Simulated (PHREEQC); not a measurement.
Metal-bearing waste water: an equilibrium model

Dissolve 0.055 mol/kgw FeSO4, 0.0048 mol/kgw CaCl2, 5.5e-05 mol/kgw NaH2PO4 and 0.0055 mol/kgw Na2SO4 at 20 °C. Closed to the air; pH follows from the charge balance.

Model: ion-association model, wateq4f.dat, run in PHREEQC.

Q: Give the saturation index SI = log(IAP/K) of Halite (NaCl), Mirabilite (Na2SO4:10H2O), before anything precipitates. Which could form?

A: Halite -5.83; Mirabilite -4.79. All of them are undersaturated. (pH 5.58.)

H3PO4, which wateq4f.dat lacks, is added to it with the constant of phreeqc.dat.

A positive SI says that a solid can form, not how fast.
